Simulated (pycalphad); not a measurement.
CALPHAD calculation (pycalphad, COST 507 light-alloy database (1999)), 1 atm. These are 1990s assessments: newer ones move some temperatures and phases. Kinetics are ignored, which matters at the lower temperatures.

Task: How does the equilibrium phase assembly of Ti-4.8Si (at.%) change on cooling from 2600 K to 520 K?

Result: 
```json
[
 {"T (K)": "1856.5", "phases above": "liquid", "phases below": "bcc + liquid"},
 {"T (K)": "1615.3", "phases above": "bcc + liquid", "phases below": "bcc"},
 {"T (K)": "1600.3", "phases above": "bcc", "phases below": "bcc + SI3TI5"},
 {"T (K)": "1443.2", "phases above": "bcc + SI3TI5", "phases below": "bcc + SITI3"},
 {"T (K)": "1139.4", "phases above": "bcc + SITI3", "phases below": "hcp + SITI3"}
]
```
Changes were sought between steps of 40 K, so a narrower field can be missed.

Database names, with the compositions (at.%) that they take in these runs: SI3TI5: Ti 64 Si 36; SITI3: Ti 75 Si 25.
